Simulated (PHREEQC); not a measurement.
PHREEQC input (ion-association model, phreeqc.dat):

```
SOLUTION 1
  temp 20
  units mmol/kgw
  pH 7 charge
  Cl 2.6
  Ba 1.3
END
```

Output (species under 1e-10 mol/kgw left out):

```
Initial solution 1.

-----------------------------Solution composition------------------------------

	Elements           Molality       Moles

	Ba                1.300e-03   1.300e-03
	Cl                2.600e-03   2.600e-03

----------------------------Description of solution----------------------------

                                       pH  =   7.080      Charge balance
                                       pe  =   4.000
    Specific Conductance (µS/cm,  20°C)  = 302
                        Density (g/cm³)  =   0.99844
                               Volume (L)  =   1.00183
                        Activity of water  =   1.000
                 Ionic strength (mol/kgw)  =   3.900e-03
                       Mass of water (kg)  =   1.000e+00
                 Total alkalinity (eq/kg)  =  -1.273e-20
                       Temperature (°C)  =  20.00
                  Electrical balance (eq)  =   2.280e-15
 Percent error, 100*(Cat-|An|)/(Cat+|An|)  =   0.00
                               Iterations  =   4
                                  Total H  = 1.110124e+02
                                  Total O  = 5.550622e+01

----------------------------Distribution of species----------------------------

                                               Log       Log       Log    mole V
   Species          Molality    Activity  Molality  Activity     Gamma  cm³/mol

   H+              8.848e-08   8.321e-08    -7.053    -7.080    -0.027      0.00
   OH-             8.804e-08   8.227e-08    -7.055    -7.085    -0.029     -4.30
   H2O             5.551e+01   9.999e-01     1.744    -0.000     0.000     18.05
Ba            1.300e-03
   Ba+2            1.300e-03   9.949e-04    -2.886    -3.002    -0.116    -12.95
   BaOH+           4.327e-10   4.051e-10    -9.364    -9.392    -0.029     (0)
Cl            2.600e-03
   Cl-             2.600e-03   2.430e-03    -2.585    -2.614    -0.029     17.93

------------------------------Saturation indices-------------------------------

  Phase               SI** log IAP   log K(293 K,   1 atm)

  H2(g)           -22.20    -25.29   -3.09  H2
  H2O(g)           -1.63     -0.00    1.63  H2O
  O2(g)           -40.59    -43.45   -2.85  O2

**For a gas, SI = log10(fugacity). Fugacity = pressure * phi / 1 atm.
  For ideal gases, phi = 1.
```

No solid was allowed to form. Complexes and solids missing from the database can't appear. Rows of some solids may be left out of the saturation table. The pe isn't typed and stays at its default of 4, so the indices of metals, sulfur and redox gases mean little.
